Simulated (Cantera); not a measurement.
An adiabatic, constant-pressure homogeneous reactor starts with 5.13 % C2H4, 12.8 % O2, 82.1 % N2, equivalence ratio 1.2, at 1448 K and 101000 Pa.

Model: GRI-Mech 3.0 (53 species, 325 reactions), integrated in Cantera. GRI-Mech 3.0 was tuned for natural gas; its chemistry of ethylene as a main component is partial and can be far from experiment.

Predict: time of steepest temperature rise; temperature at 2.00 s; equilibrium temperature; x(O2) at 2.00 s; x(H2O) at 2.00 s; x(CO) at 2.00 s; x(NO) at 2.00 s.


* **time of steepest temperature rise**: 57.3 µs
* **temperature at 2.00 s**: 2614 K
* **equilibrium temperature**: 2614 K
* **x(O2) at 2.00 s**: 0.00389 (gas-phase equilibrium 0.00389)
* **x(H2O) at 2.00 s**: 0.0801 (gas-phase equilibrium 0.0801)
* **x(CO) at 2.00 s**: 0.0506 (gas-phase equilibrium 0.0506)
* **x(NO) at 2.00 s**: 0.00380 (gas-phase equilibrium 0.00380)
